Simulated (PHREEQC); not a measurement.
Part of a PHREEQC output (ion-association model, phreeqc.dat) (species under 1e-09 mol/kgw left out):

```
Initial solution 1.

-----------------------------Solution composition------------------------------

	Elements           Molality       Moles

	K                 1.260e-02   1.260e-02
	P                 6.300e-03   6.300e-03

----------------------------Description of solution----------------------------

                                       pH  =   9.365      Charge balance
                                       pe  =   4.000
    Specific Conductance (µS/cm,  20°C)  = 1224
                        Density (g/cm³)  =   0.99914
                               Volume (L)  =   1.00196
                        Activity of water  =   1.000
                 Ionic strength (mol/kgw)  =   1.872e-02
                       Mass of water (kg)  =   1.000e+00
                 Total alkalinity (eq/kg)  =   6.300e-03
                       Temperature (°C)  =  20.00
                  Electrical balance (eq)  =  -1.194e-12
 Percent error, 100*(Cat-|An|)/(Cat+|An|)  =  -0.00
                               Iterations  =   9
                                  Total H  = 1.110188e+02
                                  Total O  = 5.553143e+01

----------------------------Distribution of species----------------------------

                                               Log       Log       Log    mole V
   Species          Molality    Activity  Molality  Activity     Gamma  cm³/mol

   OH-             1.818e-05   1.584e-05    -4.740    -4.800    -0.060     -4.21
   H2O             5.551e+01   9.997e-01     1.744    -0.000     0.000     18.05
K             1.260e-02
   K+              1.251e-02   1.091e-02    -1.903    -1.962    -0.060      8.92
   KHPO4-          8.865e-05   7.798e-05    -4.052    -4.108    -0.056     38.60
P             6.300e-03
   HPO4-2          6.170e-03   3.666e-03    -2.210    -2.436    -0.226      7.23
   KHPO4-          8.865e-05   7.798e-05    -4.052    -4.108    -0.056     38.60
   H2PO4-          2.984e-05   2.625e-05    -4.525    -4.581    -0.056     33.43
   PO4-3           1.166e-05   3.456e-06    -4.933    -5.461    -0.528    -21.97

------------------------------Saturation indices-------------------------------

  Phase               SI** log IAP   log K(293 K,   1 atm)

  H2(g)           -26.77    -29.86   -3.09  H2
  H2O(g)           -1.63     -0.00    1.63  H2O
  O2(g)           -31.45    -34.31   -2.85  O2

**For a gas, SI = log10(fugacity). Fugacity = pressure * phi / 1 atm.
  For ideal gases, phi = 1.
```

Problem. What share of the P does its main species hold, and what mean charge does dissolved P carry?

Solution. HPO4-2 holds 98 % of the P; over all its species the charge per P is -1.98.

No solid was allowed to form. Rows of some solids may be left out of the saturation table. The pe isn't typed and stays at its default of 4, so the indices of metals, sulfur and redox gases mean little.
